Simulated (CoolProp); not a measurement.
The fluid at 248.05 K and 0.326 MPa flows at 0.13 m/s in a round tube of 50 mm bore and 1.5 µm roughness, fully developed (64/Re and Nu = 3.66 if laminar; Colebrook and Gnielinski if turbulent). The same conditions are run with several fluids, on thermodynamics alone (safety and materials aside).

Computed with CoolProp (reference Helmholtz-energy equation of state of each fluid (CF4 (R14): Platzer 1990; C2F6 (R116): Lemmon 2006; CHF3 (R23): Penoncello 2003; methane: Setzmann 1991; sulfur hexafluoride: Guder 2009)). The equations of Platzer and Polt are older, rougher fits.

Q: Rank CF4 (R14), C2F6 (R116), CHF3 (R23), methane, sulfur hexafluoride by Reynolds number, highest first.

A: C2F6 (R116) (13100), sulfur hexafluoride (12500), CF4 (R14) (6260), CHF3 (R23) (6070), methane (1740)

```
fluid                Darcy friction factor  pressure drop (Pa/m)  heat-transfer coefficient (W/(m² K))  mass flow (kg/h)
-------------------  ---------------------  --------------------  ------------------------------------  ----------------
CF4 (R14)                           0.0351                0.0845                                  4.98              13.1
C2F6 (R116)                         0.0289                 0.114                                  8.41              21.5
CHF3 (R23)                          0.0354                0.0697                                  4.59              10.7
methane                             0.0368                0.0159                                  2.03              2.36
sulfur hexafluoride                 0.0292                 0.123                                  7.20              22.8
```

Transport values come from each fluid's own correlations; those of CF4 (R14), C2F6 (R116) are estimates that may be off by 10 % or more.
